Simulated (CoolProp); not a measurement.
A simple Rankine cycle with diethyl ether: condensing at 310.15 K, boiler at 2.77 MPa, turbine inlet 454.2 K, turbine efficiency 0.65, pump efficiency 0.8, no recuperator. Each further row changes one setting.

The numbers come from the reference Helmholtz-energy equation of state, Thol 2014 in CoolProp.

```csv
case,thermal efficiency (%),net work (kJ/kg),heat in (kJ/kg),turbine exit temperature (K),volume ratio over the turbine
as stated,13.5,74.2,549,375.0,35.1
turbine inlet 474.2 K,13.6,82.8,611,402.6,30.6
condensing temperature 302.15 K,14.3,81.4,568,370.7,46.5
boiler pressure 1.94 MPa,12.6,74.2,587,394.8,19.8
turbine efficiency 0.55,11.3,62.1,549,381.3,35.8
```
